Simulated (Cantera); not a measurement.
Adiabatic ignition

An adiabatic, constant-volume homogeneous reactor starts with 3.58 % C2H4, 21.9 % O2, 74.5 % N2, equivalence ratio 0.49, at 1450 K and 0.450 bar.

Model: GRI-Mech 3.0 (53 species, 325 reactions), integrated in Cantera. GRI-Mech 3.0 was tuned for natural gas; its chemistry of ethylene as a main component is partial and can be far from experiment.

```csv
t (s),T (K),P (bar),x C2H4,x O2,x C2H,x CO2,x C2H2,x N2O
5.00e-6,1450,0.450,0.0358,0.219,<1e-12,<1e-12,4.98e-7,<1e-12
1.01e-5,1450,0.450,0.0358,0.219,<1e-12,<1e-12,1.01e-6,<1e-12
2.05e-5,1450,0.450,0.0358,0.219,<1e-12,2.70e-12,2.05e-6,<1e-12
4.16e-5,1450,0.450,0.0358,0.219,<1e-12,2.60e-10,4.33e-6,1.57e-12
8.44e-5,1504,0.469,0.0292,0.210,1.03e-7,0.000234,0.000405,1.62e-9
0.000171,2325,0.751,<1e-12,0.108,<1e-12,0.0439,<1e-12,2.69e-7
0.000347,2497,0.798,<1e-12,0.109,<1e-12,0.0493,<1e-12,4.31e-7
0.000702,2622,0.831,<1e-12,0.109,<1e-12,0.0544,<1e-12,7.04e-7
0.00142,2646,0.837,<1e-12,0.107,<1e-12,0.0558,<1e-12,7.96e-7
0.00289,2641,0.835,<1e-12,0.105,<1e-12,0.0560,<1e-12,8.19e-7
0.00585,2634,0.833,<1e-12,0.103,<1e-12,0.0563,<1e-12,8.63e-7
0.0119,2629,0.831,<1e-12,0.101,<1e-12,0.0565,<1e-12,9.06e-7
0.0240,2628,0.830,<1e-12,0.101,<1e-12,0.0566,<1e-12,9.18e-7
0.0487,2627,0.830,<1e-12,0.101,<1e-12,0.0566,<1e-12,9.19e-7
0.0987,2627,0.830,<1e-12,0.101,<1e-12,0.0566,<1e-12,9.19e-7
0.200,2627,0.830,<1e-12,0.101,<1e-12,0.0566,<1e-12,9.19e-7
```
x: mole fraction; the columns are a selection and need not sum to one.

| Quantity | Value |
|---|---|
| time of steepest temperature rise | 100.0 µs |
| temperature at 0.200 s | 2627 K |
| equilibrium temperature | 2627 K |
| x(C2H4) at 0.200 s | <1e-12 (gas-phase equilibrium <1e-12) |
| x(O2) at 0.200 s | 0.101 (gas-phase equilibrium 0.101) |
| x(C2H) at 0.200 s | <1e-12 (gas-phase equilibrium <1e-12) |
